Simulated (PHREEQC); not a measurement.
PHREEQC input (ion-association model, wateq4f.dat):

```
SOLUTION 1
  temp 25
  units mmol/kgw
  pH 7 charge
  N(5) 8.2
  Cu(2) 4.1
  B 25
  F 92
END
```

Output (species under 1e-12 mol/kgw left out):

```
Initial solution 1.

-----------------------------Solution composition------------------------------

	Elements           Molality       Moles

	B                 2.500e-02   2.500e-02
	Cu(2)             4.100e-03   4.100e-03
	F                 9.200e-02   9.200e-02
	N(5)              8.200e-03   8.200e-03

----------------------------Description of solution----------------------------

                                       pH  =   1.722      Charge balance
                                       pe  =   4.000
                        Activity of water  =   0.999
                 Ionic strength (mol/kgw)  =   3.409e-02
                       Mass of water (kg)  =   1.000e+00
                 Total alkalinity (eq/kg)  =  -9.200e-02
                       Temperature (°C)  =  25.00
                  Electrical balance (eq)  =   1.076e-11
 Percent error, 100*(Cat-|An|)/(Cat+|An|)  =   0.00
                               Iterations  =   8
                                  Total H  = 1.110534e+02
                                  Total O  = 5.554281e+01

----------------------------Distribution of species----------------------------

                                               Log       Log       Log    mole V
   Species          Molality    Activity  Molality  Activity     Gamma  cm³/mol

   H+              2.181e-02   1.895e-02    -1.661    -1.722    -0.061      0.00
   H2O             5.551e+01   9.989e-01     1.744    -0.000     0.000     18.07
B             2.500e-02
   BF4-            2.022e-02   1.675e-02    -1.694    -1.776    -0.082     (0)
   H3BO3           3.505e-03   3.532e-03    -2.455    -2.452     0.003     (0)
   BF3OH-          1.065e-03   8.821e-04    -2.973    -3.054    -0.082     (0)
   BF2(OH)2-       2.083e-04   1.726e-04    -3.681    -3.763    -0.082     (0)
   BF(OH)3-        4.170e-07   3.455e-07    -6.380    -6.462    -0.082     (0)
   H2BO3-          1.295e-10   1.072e-10    -9.888    -9.970    -0.082     (0)
Cu(2)         4.100e-03
   Cu+2            4.089e-03   2.165e-03    -2.388    -2.665    -0.276     (0)
   CuF+            1.148e-05   9.677e-06    -4.940    -5.014    -0.074     (0)
   CuOH+           1.358e-09   1.141e-09    -8.867    -8.943    -0.076     (0)
   Cu2(OH)2+2      1.129e-12   5.695e-13   -11.947   -12.245    -0.297     (0)
F             9.200e-02
   BF4-            2.022e-02   1.675e-02    -1.694    -1.776    -0.082     (0)
   HF              6.929e-03   6.983e-03    -2.159    -2.156     0.003     (0)
   BF3OH-          1.065e-03   8.821e-04    -2.973    -3.054    -0.082     (0)
   F-              2.938e-04   2.457e-04    -3.532    -3.610    -0.078     (0)
   BF2(OH)2-       2.083e-04   1.726e-04    -3.681    -3.763    -0.082     (0)
   H2F2            1.261e-04   1.271e-04    -3.899    -3.896     0.003     (0)
   CuF+            1.148e-05   9.677e-06    -4.940    -5.014    -0.074     (0)
   HF2-            7.872e-06   6.583e-06    -5.104    -5.182    -0.078     (0)
   BF(OH)3-        4.170e-07   3.455e-07    -6.380    -6.462    -0.082     (0)
N(5)          8.200e-03
   NO3-            8.200e-03   6.826e-03    -2.086    -2.166    -0.080     (0)

------------------------------Saturation indices-------------------------------

  Phase               SI** log IAP   log K(298 K,   1 atm)

  Cu(OH)2          -7.86      0.78    8.64  Cu(OH)2
  Cu2(OH)3NO3     -11.57     -2.33    9.24  Cu2(OH)3NO3
  CuF2             -9.26     -9.88   -0.62  CuF2
  CuF2:2H2O        -5.33     -9.88   -4.55  CuF2:2H2O
  H2(g)           -11.44    -14.59   -3.15  H2
  H2O(g)           -1.51     -0.00    1.51  H2O
  O2(g)           -60.30    -63.19   -2.89  O2
  Tenorite         -6.84      0.78    7.62  CuO

**For a gas, SI = log10(fugacity). Fugacity = pressure * phi / 1 atm.
  For ideal gases, phi = 1.
```

No solid was allowed to form. Species that the database lacks are ignored. Real BF4- forms and hydrolyses slowly; the run takes it at equilibrium. Rows of some solids may be left out of the saturation table. The pe isn't typed and stays at its default of 4, so the indices of metals, sulfur and redox gases mean little.
